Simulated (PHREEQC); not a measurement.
Part of a PHREEQC output (ion-association model, phreeqc.dat) (species under 1e-09 mol/kgw left out):

```
Initial solution 1.

-----------------------------Solution composition------------------------------

	Elements           Molality       Moles

	Ba                1.281e-05   1.281e-05
	Ca                1.120e-02   1.120e-02
	Cl                6.967e-03   6.967e-03
	Fe(3)             2.041e-05   2.041e-05
	K                 3.811e-03   3.811e-03
	Mg                5.676e-03   5.676e-03
	Na                3.306e-04   3.306e-04
	S(6)              1.520e-02   1.520e-02
	Zn                4.069e-05   4.069e-05

----------------------------Description of solution----------------------------

                                       pH  =   4.090
                                       pe  =  10.900
    Specific Conductance (µS/cm,  45°C)  = 4258
                        Density (g/cm³)  =   0.99248
                               Volume (L)  =   1.01005
                        Activity of water  =   0.999
                 Ionic strength (mol/kgw)  =   4.663e-02
                       Mass of water (kg)  =   1.000e+00
                 Total alkalinity (eq/kg)  =  -1.687e-04
                       Temperature (°C)  =  45.00
                  Electrical balance (eq)  =   8.314e-04
 Percent error, 100*(Cat-|An|)/(Cat+|An|)  =   1.59
                               Iterations  =   8
                                  Total H  = 1.110126e+02
                                  Total O  = 5.556705e+01

----------------------------Distribution of species----------------------------

                                               Log       Log       Log    mole V
   Species          Molality    Activity  Molality  Activity     Gamma  cm³/mol

   H+              9.539e-05   8.128e-05    -4.021    -4.090    -0.069      0.00
   H2O             5.551e+01   9.994e-01     1.744    -0.000     0.000     18.19
Ba            1.281e-05
   Ba+2            6.587e-06   2.955e-06    -5.181    -5.529    -0.348    -11.33
   BaSO4           6.228e-06   6.295e-06    -5.206    -5.201     0.005     (0)
Ca            1.120e-02
   Ca+2            7.979e-03   3.742e-03    -2.098    -2.427    -0.329    -17.55
   CaSO4           3.221e-03   3.255e-03    -2.492    -2.487     0.005      8.08
   CaHSO4+         2.948e-06   2.415e-06    -5.531    -5.617    -0.087     (0)
Cl            6.967e-03
   Cl-             6.966e-03   5.664e-03    -2.157    -2.247    -0.090     18.48
   ZnCl+           5.073e-07   4.134e-07    -6.295    -6.384    -0.089      1.29
   FeCl+2          4.541e-09   2.092e-09    -8.343    -8.679    -0.337     (0)
   ZnCl2           2.616e-09   2.644e-09    -8.582    -8.578     0.005     71.65
Fe(3)         2.041e-05
   Fe(OH)2+        1.619e-05   1.339e-05    -4.791    -4.873    -0.082     (0)
   FeOH+2          3.507e-06   1.616e-06    -5.455    -5.792    -0.337     (0)
   FeSO4+          5.783e-07   4.765e-07    -6.238    -6.322    -0.084     (0)
   Fe(SO4)2-       5.819e-08   4.767e-08    -7.235    -7.322    -0.087     (0)
   Fe(OH)3         4.749e-08   4.801e-08    -7.323    -7.319     0.005     (0)
   Fe+3            2.849e-08   6.751e-09    -7.545    -8.171    -0.625     (0)
   FeCl+2          4.541e-09   2.092e-09    -8.343    -8.679    -0.337     (0)
K             3.811e-03
   K+              3.662e-03   2.972e-03    -2.436    -2.527    -0.091      9.67
   KSO4-           1.488e-04   1.231e-04    -3.827    -3.910    -0.082     34.55
Mg            5.676e-03
   Mg+2            3.212e-03   1.542e-03    -2.493    -2.812    -0.319    -21.99
   MgSO4           2.464e-03   2.491e-03    -2.608    -2.604     0.005      6.42
Na            3.306e-04
   Na+             3.229e-04   2.657e-04    -3.491    -3.576    -0.085     -0.42
   NaSO4-          7.707e-06   6.375e-06    -5.113    -5.196    -0.082     14.45
S(6)          1.520e-02
   SO4-2           9.266e-03   4.251e-03    -2.033    -2.372    -0.338     16.80
   CaSO4           3.221e-03   3.255e-03    -2.492    -2.487     0.005      8.08
   MgSO4           2.464e-03   2.491e-03    -2.608    -2.604     0.005      6.42
   KSO4-           1.488e-04   1.231e-04    -3.827    -3.910    -0.082     34.55
   HSO4-           6.552e-05   5.368e-05    -4.184    -4.270    -0.087     41.36
   ZnSO4           1.352e-05   1.366e-05    -4.869    -4.865     0.005     19.23
   NaSO4-          7.707e-06   6.375e-06    -5.113    -5.196    -0.082     14.45
   BaSO4           6.228e-06   6.295e-06    -5.206    -5.201     0.005     (0)
   CaHSO4+         2.948e-06   2.415e-06    -5.531    -5.617    -0.087     (0)
   Zn(SO4)2-2      9.071e-07   4.086e-07    -6.042    -6.389    -0.346      0.91
   FeSO4+          5.783e-07   4.765e-07    -6.238    -6.322    -0.084     (0)
   Fe(SO4)2-       5.819e-08   4.767e-08    -7.235    -7.322    -0.087     (0)
Zn            4.069e-05
   Zn+2            2.576e-05   1.187e-05    -4.589    -4.926    -0.337    -26.00
   ZnSO4           1.352e-05   1.366e-05    -4.869    -4.865     0.005     19.23
   Zn(SO4)2-2      9.071e-07   4.086e-07    -6.042    -6.389    -0.346      0.91
   ZnCl+           5.073e-07   4.134e-07    -6.295    -6.384    -0.089      1.29
   ZnCl2           2.616e-09   2.644e-09    -8.582    -8.578     0.005     71.65

------------------------------Saturation indices-------------------------------

  Phase               SI** log IAP   log K(318 K,   1 atm)

  Barite            1.78     -7.90   -9.68  BaSO4
  Fe(OH)3(a)       -0.79      4.10    4.89  Fe(OH)3
  Goethite          5.77      4.10   -1.67  FeOOH
  Gypsum           -0.19     -4.80   -4.61  CaSO4:2H2O
  H2(g)           -30.08    -33.21   -3.13  H2
  H2O(g)           -1.03     -0.00    1.03  H2O
  Halite           -7.41     -5.82    1.59  NaCl
  Hematite         13.63      8.20   -5.43  Fe2O3
  Jarosite-K        3.41     -7.24  -10.65  KFe3(SO4)2(OH)6
  O2(g)           -16.90    -19.91   -3.01  O2
  Sylvite          -5.77     -4.77    0.99  KCl
  Zn(OH)2(e)       -8.25      3.25   11.50  Zn(OH)2

**For a gas, SI = log10(fugacity). Fugacity = pressure * phi / 1 atm.
  For ideal gases, phi = 1.
```

**Question.** What share of the Mg does its main species hold, and what mean charge does dissolved Mg carry?

**Answer.** Mg+2 holds 57 % of the Mg; over all its species the charge per Mg is 1.13.

Precipitation was switched off in this run. Examples of supersaturated solids here: Barite, Jarosite-K. Others may be too. Species that the database lacks are ignored. Away from 25 °C the constants follow the database's enthalpies or fits; those with neither stay at their 25 °C values. Rows of some solids may be left out of the saturation table. Solids whose constants lack an enthalpy keep their 25 °C log K in the table.
